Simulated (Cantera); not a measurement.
Feed: 1 mol CHF3, 0.013 mol F2, 7.9 mol H2, held at 1.40 Pa.

Equilibrium computed with Cantera from the NASA thermochemical tables; the gas is ideal and each condensed phase is pure. Candidate condensed phases: C, C6H6, C7H8, C8H18; 95 gas species. Equilibrium is a limit: real reactors are often held back by kinetics, nucleation or transport. All values below are at 1425 °C.

Base state: H2 0.668, HF 0.300, H 0.0316, C2H2 (acetylene) 4.81e-5 (mole fractions); condensed: C(graphite).

Question: What changes in the equilibrium state with this change: pressure from 1.40 Pa to 1.33 mbar?

Answer: 
```json
[
 {"species": "H2", "before": "0.668", "after": "0.692"},
 {"species": "HF", "before": "0.300", "after": "0.305"},
 {"species": "H", "before": "0.0316", "after": "0.00329"},
 {"species": "C2H2 (acetylene)", "before": "4.81e-5", "after": "4.99e-5"},
 {"species": "C(graphite), mol", "before": "0.999", "after": "0.999"}
]
```

Question: What changes in the equilibrium state with this change: H2 from 7.9 to 1.1 mol?

Answer: 
| species | before | after |
|---|---|---|
| HF | 0.300 | 0.969 |
| H2 | 0.668 | 0.0248 |
| H | 0.0316 | 0.00609 |
| C2H2 (acetylene) | 4.81e-5 | 1.79e-6 |
| F | 1.38e-6 | 2.31e-5 |
| C(graphite), mol | 0.999 | 1.000 |
